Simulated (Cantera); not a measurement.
**Gas-phase reforming**

An isothermal, constant-pressure homogeneous reactor starts with CH₄ : CO₂ : H₂ = 1 : 1.2 : 0.33 (molar parts), at 1973 K and 8.60 bar.

Model: GRI-Mech 3.0 (53 species, 325 reactions), integrated in Cantera.

```tsv
t (s)	x CH₄	x CO₂	x H₂	x H₂O₂	x CH₂CO
0.000500	0.0437	0.119	0.261	7.44e-11	0.000131
0.00112	0.0245	0.0667	0.266	8.20e-11	0.000126
0.00251	0.0195	0.0502	0.305	5.06e-11	8.20e-5
0.00562	0.0160	0.0365	0.353	2.50e-11	4.31e-5
0.0126	0.0119	0.0248	0.400	1.08e-11	1.91e-5
0.0282	0.00791	0.0162	0.437	4.51e-12	7.37e-6
0.0631	0.00441	0.0111	0.461	2.08e-12	2.56e-6
0.141	0.00166	0.00873	0.474	1.28e-12	6.81e-7
0.317	0.000183	0.00809	0.478	1.10e-12	6.24e-8
0.710	6.23e-6	0.00805	0.478	1.09e-12	2.08e-9
1.59	5.65e-6	0.00805	0.478	1.09e-12	1.89e-9
3.56	5.65e-6	0.00805	0.478	1.09e-12	1.89e-9
7.97	5.65e-6	0.00805	0.478	1.09e-12	1.89e-9
17.9	5.65e-6	0.00805	0.478	1.09e-12	1.89e-9
40.0	5.65e-6	0.00805	0.478	1.09e-12	1.89e-9
```
x: mole fraction; the columns are a selection and need not sum to one.

Equilibrium at this temperature and pressure: CH₄ 6.27e-6, CO₂ 0.00805, H₂ 0.478, H₂O₂ 1.09e-12, CH₂CO 2.10e-9 (gas phase only).
